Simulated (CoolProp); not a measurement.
The fluid at 362.25 K and 5.7 MPa is throttled through a valve to 0.605 MPa with no heat exchange. The same conditions are run with several fluids, on thermodynamics alone (safety and materials aside).

Values from CoolProp's reference Helmholtz-energy equation of state of each fluid (R1336mzz(E): Akasaka 2023; acetone: Lemmon 2006; the fluoroketone C6F12O (FK-5-1-12): McLinden 2015; 1-butene: Lemmon 2005; dodecamethylpentasiloxane (MD3M): Thol 2019).

Problem. Rank R1336mzz(E), acetone, the fluoroketone C6F12O (FK-5-1-12), 1-butene, dodecamethylpentasiloxane (MD3M) by temperature change (K), highest first.

Solution. dodecamethylpentasiloxane (MD3M) (+2.0), acetone (+1.1), the fluoroketone C6F12O (FK-5-1-12) (+0.3), R1336mzz(E) (-26.9), 1-butene (-38.5)

```json
[
 {"fluid": "R1336mzz(E)", "final phase": "two-phase, vapour fraction 0.284", "final density (kg/m³)": "140"},
 {"fluid": "acetone", "final phase": "liquid", "final density (kg/m³)": "707"},
 {"fluid": "the fluoroketone C6F12O (FK-5-1-12)", "final phase": "liquid", "final density (kg/m³)": "1390"},
 {"fluid": "1-butene", "final phase": "two-phase, vapour fraction 0.299", "final density (kg/m³)": "46.2"},
 {"fluid": "dodecamethylpentasiloxane (MD3M)", "final phase": "liquid", "final density (kg/m³)": "807"}
]
```
